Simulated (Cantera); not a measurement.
**Reactions in the system B-Cl-H-N**

Cantera with NASA thermochemical tables; ideal gases at 1 bar, condensed phases pure. Values are per mole of reaction as written; species without (g) are pure solids or liquids, kept so even where they would boil at 1 bar.

2 B + 2 NH4Cl = 3 H2(g) + 2 BN + 2 HCl(g)

```
T (K)  ΔH° (kJ)  ΔS° (J/K)  ΔG° (kJ)  log10 K
-----  --------  ---------  --------  -------
425       -60.9      584.1    -309.2    38.00
475       -70.5      563.0    -338.0    37.16
525       -71.0      562.1    -366.1    36.42
575       -71.9      560.4    -394.2    35.81
625       -73.3      558.1    -422.1    35.28
675       -75.1      555.3    -450.0    34.82
725       -77.4      552.0    -477.7    34.41
775       -80.2      548.4    -505.2    34.05
```
